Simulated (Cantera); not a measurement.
Charge: 1 mol Si, 2.7 mol Br₂, 6 mol H₂, held at 113 Torr.

Method: chemical equilibrium by Gibbs-energy minimisation in Cantera with the NASA 1993 tables (ideal gas, pure condensed phases). Candidate condensed phases: Br₂, Si; 19 gas species. The tables' values for SiBr₃ are old estimates; treat these amounts as uncertain. The numbers say what is thermodynamically allowed, not how fast it happens. All values below are at 1198 K.

Base state: H₂ 0.665, HBr 0.206, SiBr₄ 0.111, SiBr₂ 0.00825, SiHBr₃ 0.00578, SiBr₃ 0.00364, SiH₂Br₂ 0.000144, Br 5.20e-5 (mole fractions); condensed: gas only.

Task: What changes in the equilibrium state with this change: pressure from 113 Torr to 0.0120 Torr?

Result: 
```csv
species,before,after
H₂,0.665,0.499
HBr,0.206,0.376
SiBr₂,0.00825,0.113
SiBr₄,0.111,0.000716
Br,5.20e-5,0.0106
SiH₂Br₂,0.000144,1.57e-7
SiHBr₃,0.00578,1.54e-5
H,4.00e-7,3.36e-5
```
